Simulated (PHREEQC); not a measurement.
PHREEQC input (Pitzer model, pitzer.dat):

```
SOLUTION 1
  temp 37
  units mmol/kgw
  pH 7 charge
  C(4) 0.3
END
```

Output:

```
Initial solution 1.

-----------------------------Solution composition------------------------------

	Elements           Molality       Moles

	C(4)              3.000e-04   3.000e-04

----------------------------Description of solution----------------------------

                                       pH  =   4.917      Charge balance
                                       pe  =   4.000
    Specific Conductance (µS/cm,  37°C)  = 6
                        Density (g/cm³)  =   0.99333
                               Volume (L)  =   1.00673
                        Activity of water  =   1.000
                 Ionic strength (mol/kgw)  =   1.215e-05
                       Mass of water (kg)  =   1.000e+00
                 Total alkalinity (eq/kg)  =   2.678e-18
                       Total CO2 (mol/kg)  =   3.000e-04
                       Temperature (°C)  =  37.00
                  Electrical balance (eq)  =  -2.678e-18
 Percent error, 100*(Cat-|An|)/(Cat+|An|)  =  -0.00
                               Iterations  =   9
                         Gamma iterations  =   2
                      Osmotic coefficient  =   0.99988
                         Density of water  =   0.99332
                                  Total H  = 1.110125e+02
                                  Total O  = 5.550683e+01

----------------------------Distribution of species----------------------------

                                                    MacInnes  MacInnes
                                MacInnes       Log       Log       Log    mole V
   Species          Molality    Activity  Molality  Activity     Gamma  cm³/mol

   H+              1.215e-05   1.209e-05    -4.916    -4.917    -0.002      0.00
   OH-             1.990e-09   1.982e-09    -8.701    -8.703    -0.002     -3.85
   H2O             5.551e+01   1.000e+00     1.744    -0.000     0.000     18.14
C(4)          3.000e-04
   CO2             2.879e-04   2.879e-04    -3.541    -3.541    -0.000     35.01
   HCO3-           1.214e-05   1.209e-05    -4.916    -4.917    -0.002     25.39
   CO3-2           5.720e-11   5.624e-11   -10.243   -10.250    -0.007     -3.09

------------------------------Saturation indices-------------------------------

  Phase               SI** log IAP   log K(310 K,   1 atm)

  CO2(g)           -1.94     -3.54   -1.60  CO2
  H2O(g)           -1.21     -0.00    1.21  H2O

**For a gas, SI = log10(fugacity). Fugacity = pressure * phi / 1 atm.
  For ideal gases, phi = 1.
```

No solid was allowed to form. Species that the database lacks are ignored. At this temperature some constants are extrapolated from 25 °C, and those without enthalpy data are left unchanged. Rows of some solids may be left out of the saturation table. The pe isn't typed and stays at its default of 4, so the indices of metals, sulfur and redox gases mean little. Solids whose constants lack an enthalpy keep their 25 °C log K in the table.
